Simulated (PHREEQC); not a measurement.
PHREEQC input (Pitzer model, pitzer.dat):

```
SOLUTION 1
  temp 51
  units mol/kgw
  pH 7 charge
  Cl 2.6
  Mg 1.3
  B 0.0136
  Na 0.0068
END
```

Output (species under 1e-10 mol/kgw left out):

```
Initial solution 1.

-----------------------------Solution composition------------------------------

	Elements           Molality       Moles

	B                 1.360e-02   1.360e-02
	Cl                2.600e+00   2.600e+00
	Mg                1.300e+00   1.300e+00
	Na                6.800e-03   6.800e-03

----------------------------Description of solution----------------------------

                                       pH  =   7.611      Charge balance
                                       pe  =   4.000
    Specific Conductance (µS/cm,  51°C)  = 165535
                        Density (g/cm³)  =   1.08163
                               Volume (L)  =   1.03999
                        Activity of water  =   0.921
                 Ionic strength (mol/kgw)  =   3.898e+00
                       Mass of water (kg)  =   1.000e+00
                 Total alkalinity (eq/kg)  =   6.800e-03
                       Temperature (°C)  =  51.00
                  Electrical balance (eq)  =   3.939e-11
 Percent error, 100*(Cat-|An|)/(Cat+|An|)  =   0.00
                               Iterations  =  19
                         Gamma iterations  =   6
                      Osmotic coefficient  =   1.17299
                         Density of water  =   0.98757
                                  Total H  = 1.110600e+02
                                  Total O  = 5.555378e+01

----------------------------Distribution of species----------------------------

                                                    MacInnes  MacInnes
                                MacInnes       Log       Log       Log    mole V
   Species          Molality    Activity  Molality  Activity     Gamma  cm³/mol

   OH-             1.976e-05   2.183e-06    -4.704    -5.661    -0.957      2.78
   H+              1.336e-08   2.449e-08    -7.874    -7.611     0.263      0.00
   H2O             5.551e+01   9.206e-01     1.744    -0.036     0.000     18.24
B             1.360e-02
   B(OH)3          7.183e-03   1.151e-02    -2.144    -1.939     0.205     40.71
   MgB(OH)4+       3.938e-03   4.521e-03    -2.405    -2.345     0.060     (0)
   B(OH)4-         2.447e-03   2.497e-04    -2.611    -3.603    -0.991     (0)
   B3O3(OH)4-      8.213e-06   2.181e-06    -5.086    -5.661    -0.576     (0)
   B4O5(OH)4-2     1.591e-06   2.761e-09    -5.798    -8.559    -2.761     (0)
Cl            2.600e+00
   Cl-             2.600e+00   1.543e+00     0.415     0.188    -0.227     20.09
Mg            1.300e+00
   Mg+2            1.296e+00   7.225e-01     0.112    -0.141    -0.254    -19.40
   MgB(OH)4+       3.938e-03   4.521e-03    -2.405    -2.345     0.060     (0)
   MgOH+           3.831e-04   3.400e-04    -3.417    -3.468    -0.052     (0)
Na            6.800e-03
   Na+             6.800e-03   7.470e-03    -2.167    -2.127     0.041      1.23

------------------------------Saturation indices-------------------------------

  Phase               SI** log IAP   log K(324 K,   1 atm)

  Bischofite       -4.25      0.02    4.27  MgCl2:6H2O
  Borax            -9.43      3.03   12.46  Na2(B4O5(OH)4):8H2O
  Boric_acid,s     -1.91     -1.94   -0.03  B(OH)3
  Brucite          -0.87    -11.46  -10.59  Mg(OH)2
  H2O(g)           -0.93     -0.04    0.89  H2O
  Halite           -3.55     -1.94    1.62  NaCl
  MgCl2_2H2O      -12.40      0.16   12.57  MgCl2:2H2O
  MgCl2_4H2O       -6.36      0.09    6.45  MgCl2:4H2O
  NaB5O8:5H2O     -10.03     -4.14    5.89  NaB5O8:5H2O
  NaBO2:4H2O       -6.13      3.44    9.57  NaBO2:4H2O

**For a gas, SI = log10(fugacity). Fugacity = pressure * phi / 1 atm.
  For ideal gases, phi = 1.
```

No solid was allowed to form. Species that the database lacks are ignored. In brines, pH and single-ion activities rest on the MacInnes convention. Away from 25 °C the constants follow the database's enthalpies or fits; those with neither stay at their 25 °C values. Rows of some solids may be left out of the saturation table. The pe isn't typed and stays at its default of 4, so the indices of metals, sulfur and redox gases mean little. Solids whose constants lack an enthalpy keep their 25 °C log K in the table.
